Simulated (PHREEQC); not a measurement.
Predominance of Mn at 25 °C: total Mn 3e-05 mol/kgw, in an inert sodium salt; pH is set by adding NaOH or an inert acid, and the ionic strength runs from 0.0012 to 0.53 mol/kgw over the map. No CO2 enters from the air. The second axis is log10 of total C(4) in mol/kgw; Mn is present as Mn(2), closed to oxygen. Solids allowed: Rhodochrosite, Pyrochroite. Others were left out.  Each point names the form that holds most of the Mn.

All values are PHREEQC results (ion-association model, wateq4f.dat), not measurements.

Which form predominates at each of these points? (1) pH 13, log total C(4) -4.75; (2) pH 10.75, log total C(4) -1.42; (3) pH 4.75, log total C(4) -5.17; (4) pH 12.25, log total C(4) -5.17.

(1) Pyrochroite (solid); (2) Rhodochrosite (solid); (3) Mn+2; (4) Pyrochroite (solid).

Phases and species missing from the database can't appear, and slow reactions may keep a real system off this map.
